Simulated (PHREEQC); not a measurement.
Acid mine or pickling water: speciation

Model water analysis in mg/L, 25 °C, pH 2.22, pe 9.2: Na 742; K 738; Ca 361; Mg 99.9; Cl 762; S(6) as SO4 3180; Zn 53.7; Mn(2) 210; F 1.78; Li 4; Br 180.

Valence states are taken as typed.

Model: ion-association model, phreeqc.dat, run in PHREEQC.

Give the saturation index SI = log(IAP/K) of Fluorite (CaF2), Halite (NaCl), Sylvite (KCl), Gypsum (CaSO4:2H2O), before anything precipitates. Which could form?

Fluorite -2.11; Halite -4.97; Sylvite -4.55; Gypsum -0.20. All of them are undersaturated. (pH 2.22.)
